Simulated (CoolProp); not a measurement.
Acetone at 272.86 K and 3.94 MPa is throttled through a valve to 2.05 MPa with no heat exchange. Each further row changes one setting.

The numbers come from the reference Helmholtz-energy equation of state, Lemmon 2006 in CoolProp. It is a short technical equation, of lower accuracy than the large ones.

```
case                       temperature change (K)  final density (kg/m³)
-------------------------  ----------------------  ---------------------
as stated                                       …                      …
outlet pressure 0.615 MPa                       …                      …
outlet pressure 2.67 MPa                        …                      …
```

Question: Some entries are withheld; supply them.

Answer: 
- as stated, temperature change (K): +0.7
- as stated, final density (kg/m³): 813
- outlet pressure 0.615 MPa, temperature change (K): +1.3
- outlet pressure 0.615 MPa, final density (kg/m³): 812
- outlet pressure 2.67 MPa, temperature change (K): +0.5
- outlet pressure 2.67 MPa, final density (kg/m³): 814
